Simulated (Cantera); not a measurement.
Thermodynamics of fluorocarbon and chlorocarbon gases, feed CF₄ + Si + H₂ + CH₄

Feed: 1 mol CF₄, a varied amount of Si, 9.7 mol H₂, 0.018 mol CH₄, at 105 Torr.

Equilibrium computed with Cantera from the NASA thermochemical tables; the gas is ideal and each condensed phase is pure. Candidate condensed phases: C, C₆H₆, C₇H₈, C₈H₁₈, Si, SiC; 113 gas species. The tables' values for SiF₂, SiF₃ are old estimates. Rates play no part.

Stable condensed phases:

```
T in °C \ n(Si) in mol
         0.029 0.042  0.06 0.088  0.13  0.18  0.27  0.39  0.57  0.82   1.2   1.7
   2300      A     A     A     A     A     A     A     A     A     A     A     A
   2200      A     A     A     A     A     A     A     A     A     A     A     B
   2100      A     A     A     A     A     A     A     A     A     A     A     B
   2000      A     A     A     A     A     A     A     A     A     A     B     B
   1900      A     A     A     A     A     A     A     A     A     A     B     B
   1800      A     A     A     A     A     A     A     A     A     A     B     B
   1700      A     A     A     A     A     A     A     A     A     A     B     B
   1600      A     A     A     A     A     A     A     A     A     A     B     B
   1500      A     A     A     A     A     A     A     A     A     A     B     B
```

A: C; B: C + SiC.
